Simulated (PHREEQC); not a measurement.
Part of a PHREEQC output (ion-association model, wateq4f.dat) (species under 1e-09 mol/kgw left out):

```
Initial solution 1.

-----------------------------Solution composition------------------------------

	Elements           Molality       Moles

	Cl                3.120e-03   3.120e-03
	Cu(2)             3.600e-04   3.600e-04
	F                 1.200e-01   1.200e-01
	Na                1.224e-01   1.224e-01
	S(6)              1.100e-03   1.100e-03
	Zn                1.100e-03   1.100e-03

----------------------------Description of solution----------------------------

                                       pH  =   6.540      Charge balance
                                       pe  =   4.000
                        Activity of water  =   0.996
                 Ionic strength (mol/kgw)  =   1.219e-01
                       Mass of water (kg)  =   1.000e+00
                 Total alkalinity (eq/kg)  =   3.861e-15
                       Temperature (°C)  =  20.00
                  Electrical balance (eq)  =   1.775e-14
 Percent error, 100*(Cat-|An|)/(Cat+|An|)  =   0.00
                               Iterations  =   5
                                  Total H  = 1.110125e+02
                                  Total O  = 5.551066e+01

----------------------------Distribution of species----------------------------

                                               Log       Log       Log    mole V
   Species          Molality    Activity  Molality  Activity     Gamma  cm³/mol

   H+              3.526e-07   2.886e-07    -6.453    -6.540    -0.087      0.00
   OH-             3.132e-08   2.343e-08    -7.504    -7.630    -0.126     (0)
   H2O             5.551e+01   9.959e-01     1.744    -0.002     0.000     18.05
Cl            3.120e-03
   Cl-             3.118e-03   2.342e-03    -2.506    -2.630    -0.124     (0)
   ZnCl+           1.752e-06   1.325e-06    -5.756    -5.878    -0.121     (0)
   CuCl+           4.639e-07   3.510e-07    -6.334    -6.455    -0.121     (0)
   ZnOHCl          6.847e-08   7.042e-08    -7.164    -7.152     0.012     (0)
   ZnCl2           3.097e-09   3.185e-09    -8.509    -8.497     0.012     (0)
Cu(2)         3.600e-04
   Cu+2            1.874e-04   7.143e-05    -3.727    -4.146    -0.419     (0)
   CuF+            1.383e-04   1.067e-04    -3.859    -3.972    -0.112     (0)
   Cu(OH)2         1.728e-05   1.777e-05    -4.762    -4.750     0.012     (0)
   Cu2(OH)2+2      4.518e-06   1.605e-06    -5.345    -5.795    -0.450     (0)
   CuSO4           4.320e-06   4.443e-06    -5.365    -5.352     0.012     (0)
   CuOH+           3.258e-06   2.465e-06    -5.487    -5.608    -0.121     (0)
   CuCl+           4.639e-07   3.510e-07    -6.334    -6.455    -0.121     (0)
F             1.200e-01
   F-              1.150e-01   8.604e-02    -0.939    -1.065    -0.126     (0)
   NaF             4.383e-03   4.508e-03    -2.358    -2.346     0.012     (0)
   ZnF+            3.886e-04   3.000e-04    -3.410    -3.523    -0.112     (0)
   CuF+            1.383e-04   1.067e-04    -3.859    -3.972    -0.112     (0)
   HF              3.312e-05   3.406e-05    -4.480    -4.468     0.012     (0)
   HF2-            1.442e-05   1.078e-05    -4.841    -4.967    -0.126     (0)
   H2F2            3.514e-09   3.614e-09    -8.454    -8.442     0.012     (0)
Na            1.224e-01
   Na+             1.178e-01   9.105e-02    -0.929    -1.041    -0.112     (0)
   NaF             4.383e-03   4.508e-03    -2.358    -2.346     0.012     (0)
   NaSO4-          1.793e-04   1.394e-04    -3.747    -3.856    -0.109     (0)
S(6)          1.100e-03
   SO4-2           8.979e-04   3.155e-04    -3.047    -3.501    -0.454     (0)
   NaSO4-          1.793e-04   1.394e-04    -3.747    -3.856    -0.109     (0)
   ZnSO4           1.820e-05   1.872e-05    -4.740    -4.728     0.012     (0)
   CuSO4           4.320e-06   4.443e-06    -5.365    -5.352     0.012     (0)
   Zn(SO4)2-2      1.406e-07   4.992e-08    -6.852    -7.302    -0.450     (0)
   HSO4-           1.041e-08   7.956e-09    -7.983    -8.099    -0.117     (0)
Zn            1.100e-03
   Zn+2            6.903e-04   2.631e-04    -3.161    -3.580    -0.419     (0)
   ZnF+            3.886e-04   3.000e-04    -3.410    -3.523    -0.112     (0)
   ZnSO4           1.820e-05   1.872e-05    -4.740    -4.728     0.012     (0)
   ZnCl+           1.752e-06   1.325e-06    -5.756    -5.878    -0.121     (0)
   ZnOH+           8.770e-07   6.770e-07    -6.057    -6.169    -0.112     (0)
   Zn(SO4)2-2      1.406e-07   4.992e-08    -6.852    -7.302    -0.450     (0)
   ZnOHCl          6.847e-08   7.042e-08    -7.164    -7.152     0.012     (0)
   Zn(OH)2         3.836e-08   3.945e-08    -7.416    -7.404     0.012     (0)
   ZnCl2           3.097e-09   3.185e-09    -8.509    -8.497     0.012     (0)

------------------------------Saturation indices-------------------------------

  Phase               SI** log IAP   log K(293 K,   1 atm)

  Antlerite         1.92     10.21    8.29  Cu3(OH)4SO4
  Atacamite         1.12      8.69    7.57  Cu2(OH)3Cl
  Bianchite        -5.33     -7.09   -1.76  ZnSO4:6H2O
  Brochantite       3.80     19.14   15.34  Cu4(OH)6SO4
  Chalcanthite     -5.00     -7.66   -2.66  CuSO4:5H2O
  Cu(OH)2           0.10      8.93    8.83  Cu(OH)2
  CuF2             -5.82     -6.28   -0.45  CuF2
  CuF2:2H2O        -1.78     -6.28   -4.50  CuF2:2H2O
  CuOCuSO4        -10.69      1.28   11.97  CuO:CuSO4
  CuSO4           -10.88     -7.65    3.24  CuSO4
  Goslarite        -5.09     -7.09   -2.00  ZnSO4:7H2O
  H2(g)           -21.08    -24.21   -3.13  H2
  H2O(g)           -1.64     -0.00    1.64  H2O
  Halite           -5.24     -3.67    1.57  NaCl
  Langite           1.86     19.14   17.29  Cu4(OH)6SO4:H2O
  Melanothallite  -13.29     -9.41    3.88  CuCl2
  Mirabilite       -4.25     -5.60   -1.35  Na2SO4:10H2O
  O2(g)           -42.76    -45.61   -2.85  O2
  Tenorite          1.12      8.93    7.81  CuO
  Thenardite       -5.41     -5.58   -0.17  Na2SO4
  Zincite(c)       -1.92      9.50   11.41  ZnO
  Zincosite       -10.33     -7.08    3.25  ZnSO4
  Zn(OH)2-a        -2.95      9.50   12.45  Zn(OH)2
  Zn(OH)2-b        -2.25      9.50   11.75  Zn(OH)2
  Zn(OH)2-c        -2.70      9.50   12.20  Zn(OH)2
  Zn(OH)2-e        -2.00      9.50   11.50  Zn(OH)2
  Zn(OH)2-g        -2.21      9.50   11.71  Zn(OH)2
  Zn2(OH)2SO4      -5.08      2.42    7.50  Zn2(OH)2SO4
  Zn2(OH)3Cl       -5.38      9.82   15.20  Zn2(OH)3Cl
  Zn3O(SO4)2      -24.46     -4.66   19.80  ZnO:2ZnSO4
  Zn4(OH)6SO4      -6.99     21.41   28.40  Zn4(OH)6SO4
  Zn5(OH)8Cl2      -9.36     29.14   38.50  Zn5(OH)8Cl2
  ZnCl2           -16.09     -8.84    7.25  ZnCl2
  ZnF2             -4.35     -5.71   -1.36  ZnF2
  ZnMetal         -37.80    -11.58   26.22  Zn
  ZnO(a)           -1.81      9.50   11.31  ZnO
  ZnSO4:H2O        -6.65     -7.08   -0.44  ZnSO4:H2O

**For a gas, SI = log10(fugacity). Fugacity = pressure * phi / 1 atm.
  For ideal gases, phi = 1.
```

Question: What share of the S does its main species hold, and what mean charge does dissolved S carry?

Answer: SO4-2 holds 82 % of the S; over all its species the charge per S is -1.80.

No solid was allowed to form. The solution is supersaturated, for example in Brochantite, Atacamite, so a real one may precipitate; this is no full list. Rows of some solids may be left out of the saturation table. The pe isn't typed and stays at its default of 4, so the indices of metals, sulfur and redox gases mean little.
